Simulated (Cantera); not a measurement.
Source: NASA polynomial tables (part measured, part estimated), evaluated in Cantera. Values are per mole of reaction as written; species without (g) are pure solids or liquids, kept so even where they would boil at 1 bar.

Ca + H2O2(g) = Ca(OH)2, with ΔH° = -849.8 kJ and ΔS° = -193.5 J/K at 300 K.

How far is the shortcut ΔG° ≈ ΔH°(300 K) − T·ΔS°(300 K) from the full temperature-dependent value at 573, 673, 773, 873, 973 K?


```csv
T (K),shortcut (kJ),full (kJ),difference (kJ),difference in log10 K
573,-738.9,-741.2,2.3,-0.21
673,-719.5,-723.5,4.0,-0.31
773,-700.2,-706.2,6.0,-0.41
873,-680.8,-689.1,8.3,-0.50
973,-661.5,-672.3,10.9,-0.58
```
The shortcut ignores the heat-capacity change of the reaction.
